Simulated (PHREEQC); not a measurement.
PHREEQC input (ion-association model, wateq4f.dat):

```
SOLUTION 1
  temp 25
  units mol/kgw
  pH 7 charge
  Cl 0.38
  Cu(2) 0.19
  S(6) 0.032
END
```

Output:

```
Initial solution 1.

-----------------------------Solution composition------------------------------

	Elements           Molality       Moles

	Cl                3.800e-01   3.800e-01
	Cu(2)             1.900e-01   1.900e-01
	S(6)              3.200e-02   3.200e-02

----------------------------Description of solution----------------------------

                                       pH  =   1.393      Charge balance
                                       pe  =   4.000
                        Activity of water  =   0.990
                 Ionic strength (mol/kgw)  =   5.255e-01
                       Mass of water (kg)  =   1.000e+00
                 Total alkalinity (eq/kg)  =  -6.400e-02
                       Temperature (°C)  =  25.00
                  Electrical balance (eq)  =   2.211e-09
 Percent error, 100*(Cat-|An|)/(Cat+|An|)  =   0.00
                               Iterations  =  11
                                  Total H  = 1.110764e+02
                                  Total O  = 5.563422e+01

----------------------------Distribution of species----------------------------

                                               Log       Log       Log    mole V
   Species          Molality    Activity  Molality  Activity     Gamma  cm³/mol

   H+              5.303e-02   4.044e-02    -1.276    -1.393    -0.118      0.00
   OH-             3.897e-13   2.450e-13   -12.409   -12.611    -0.202     (0)
   H2O             5.551e+01   9.897e-01     1.744    -0.005     0.000     18.07
Cl            3.800e-01
   Cl-             3.433e-01   2.197e-01    -0.464    -0.658    -0.194     (0)
   CuCl+           3.233e-02   2.091e-02    -1.490    -1.680    -0.189     (0)
   CuCl2           2.186e-03   2.467e-03    -2.660    -2.608     0.053     (0)
   CuCl3-          2.974e-06   1.923e-06    -5.527    -5.716    -0.189     (0)
   CuCl4-2         1.002e-08   2.118e-09    -7.999    -8.674    -0.675     (0)
Cu(2)         1.900e-01
   Cu+2            1.436e-01   3.535e-02    -0.843    -1.452    -0.609     (0)
   CuCl+           3.233e-02   2.091e-02    -1.490    -1.680    -0.189     (0)
   CuSO4           1.183e-02   1.336e-02    -1.927    -1.874     0.053     (0)
   CuCl2           2.186e-03   2.467e-03    -2.660    -2.608     0.053     (0)
   CuCl3-          2.974e-06   1.923e-06    -5.527    -5.716    -0.189     (0)
   CuOH+           1.338e-08   8.650e-09    -7.874    -8.063    -0.189     (0)
   CuCl4-2         1.002e-08   2.118e-09    -7.999    -8.674    -0.675     (0)
   Cu2(OH)2+2      1.124e-10   3.274e-11    -9.949   -10.485    -0.536     (0)
   Cu(OH)2         3.919e-13   4.423e-13   -12.407   -12.354     0.053     (0)
   Cu(OH)3-        8.877e-25   6.521e-25   -24.052   -24.186    -0.134     (0)
   Cu(OH)4-2       1.093e-35   3.184e-36   -34.961   -35.497    -0.536     (0)
H(0)          2.052e-14
   H2              1.026e-14   1.158e-14   -13.989   -13.936     0.053     (0)
O(0)          0.000e+00
   O2              0.000e+00   0.000e+00   -64.569   -64.516     0.053     (0)
S(6)          3.200e-02
   CuSO4           1.183e-02   1.336e-02    -1.927    -1.874     0.053     (0)
   HSO4-           1.097e-02   7.276e-03    -1.960    -2.138    -0.178     (0)
   SO4-2           9.192e-03   1.850e-03    -2.037    -2.733    -0.696     (0)

------------------------------Saturation indices-------------------------------

  Phase               SI** log IAP   log K(298 K,   1 atm)

  Antlerite        -9.82     -1.53    8.29  Cu3(OH)4SO4
  Atacamite        -6.74      0.60    7.34  Cu2(OH)3Cl
  Brochantite     -15.55     -0.21   15.34  Cu4(OH)6SO4
  Chalcanthite     -1.57     -4.21   -2.64  CuSO4:5H2O
  Cu(OH)2          -7.31      1.33    8.64  Cu(OH)2
  CuOCuSO4        -14.38     -2.85   11.53  CuO:CuSO4
  CuSO4            -7.19     -4.18    3.01  CuSO4
  H2(g)           -10.79    -13.94   -3.15  H2
  H2O(g)           -1.51     -0.00    1.51  H2O
  Langite         -17.00     -0.21   16.79  Cu4(OH)6SO4:H2O
  Melanothallite   -6.50     -2.77    3.73  CuCl2
  O2(g)           -61.62    -64.52   -2.89  O2
  Tenorite         -6.29      1.33    7.62  CuO

**For a gas, SI = log10(fugacity). Fugacity = pressure * phi / 1 atm.
  For ideal gases, phi = 1.
```

This is a speciation only: nothing precipitates in the calculation. Species that the database lacks are ignored. Rows of some solids may be left out of the saturation table. The pe isn't typed and stays at its default of 4, so the indices of metals, sulfur and redox gases mean little.
